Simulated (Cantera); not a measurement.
Feed: 1 mol CHF₃, 17 mol H₂, 0.033 mol Si, equilibrated at 1.00 Torr.

These are equilibrium values from Cantera (NASA tables, ideal gas, pure condensed phases), not measurements of a reactor. Candidate condensed phases: C, C₆H₆, C₇H₈, C₈H₁₈, Si, SiC; 130 gas species. Ions and electrons are included (thermal ionisation). Kinetics and transport are ignored. All values below are at 4000 K.

Base state: H 0.896, F 0.0755, C 0.0256, HF 0.00147, Si 0.000735, H₂ 0.000421, e- 0.000111, Si+ 0.000111 (mole fractions); condensed: gas only.

Q: What changes in the equilibrium state with this change: pressure from 1.00 Torr to 0.0300 Torr?

A: 
| species | before | after |
|---|---|---|
| H | 0.896 | 0.896 |
| F | 0.0755 | 0.0768 |
| C | 0.0256 | 0.0256 |
| HF | 0.00147 | 4.47e-5 |
| H₂ | 0.000421 | 1.26e-5 |
| Si+ | 0.000111 | 0.000461 |
| C₂ | 2.33e-5 | 7.00e-7 |
| CF | 2.18e-5 | 6.65e-7 |
| e- | 0.000111 | 0.000465 |
| Si | 0.000735 | 0.000384 |
